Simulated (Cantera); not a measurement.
Gas-phase reforming

An isothermal, constant-pressure homogeneous reactor starts with CH4 : CO2 = 0.58 : 0.73 (molar parts), at 2200 K and 3750 Torr.

Model: GRI-Mech 3.0 (53 species, 325 reactions), integrated in Cantera.

| t (s) | x CH4 | x CO2 | x OH | x CO | x CH2CO | x HO2 | x H2O2 |
|---|---|---|---|---|---|---|---|
| 7.00e-6 | 0.197 | 0.445 | 4.51e-5 | 0.0333 | 3.65e-5 | 2.50e-10 | 7.25e-11 |
| 6.30e-5 | 0.0284 | 0.175 | 0.000143 | 0.239 | 0.000252 | 4.71e-10 | 6.50e-10 |
| 0.000566 | 0.00935 | 0.0449 | 0.000107 | 0.427 | 0.000103 | 1.54e-10 | 3.51e-10 |
| 0.00509 | 0.00234 | 0.0149 | 3.46e-5 | 0.509 | 5.98e-6 | 1.54e-11 | 3.73e-11 |
| 0.0458 | 2.59e-7 | 0.0115 | 2.68e-5 | 0.518 | 2.75e-10 | 9.32e-12 | 2.25e-11 |
| 0.412 | 2.55e-7 | 0.0115 | 2.68e-5 | 0.518 | 2.70e-10 | 9.32e-12 | 2.25e-11 |
| 3.71 | 2.55e-7 | 0.0115 | 2.68e-5 | 0.518 | 2.70e-10 | 9.32e-12 | 2.25e-11 |
| 33.4 | 2.55e-7 | 0.0115 | 2.68e-5 | 0.518 | 2.70e-10 | 9.32e-12 | 2.25e-11 |
| 300 | 2.55e-7 | 0.0115 | 2.68e-5 | 0.518 | 2.70e-10 | 9.32e-12 | 2.25e-11 |
x: mole fraction; the columns are a selection and need not sum to one.

Equilibrium at this temperature and pressure: CH4 2.87e-7, CO2 0.0115, OH 2.68e-5, CO 0.518, CH2CO 3.04e-10, HO2 9.32e-12, H2O2 2.25e-11 (gas phase only).
